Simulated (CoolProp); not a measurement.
A simple Rankine cycle with CF3OCH3 (HFE-143m): condensing at 325.15 K, boiler at 2.86 MPa, turbine inlet 370.7 K, turbine efficiency 0.9, pump efficiency 0.6, no recuperator. Each further row changes one setting.

Values from CoolProp's reference Helmholtz-energy equation of state, Akasaka 2012.

```
case                             thermal efficiency (%)  net work (kJ/kg)  heat in (kJ/kg)  turbine exit temperature (K)  volume ratio over the turbine
-------------------------------  ----------------------  ----------------  ---------------  ----------------------------  -----------------------------
as stated                                           7.5              12.5              168                         328.4                           2.88
turbine inlet 390.7 K                               7.8              15.8              202                         353.4                           2.65
condensing temperature 317.15 K                     8.9              16.0              180                         320.8                           3.58
boiler pressure 2 MPa                               5.1              9.70              191                         349.6                           1.77
turbine efficiency 0.8                              6.5              10.8              168                         329.8                           2.91
```
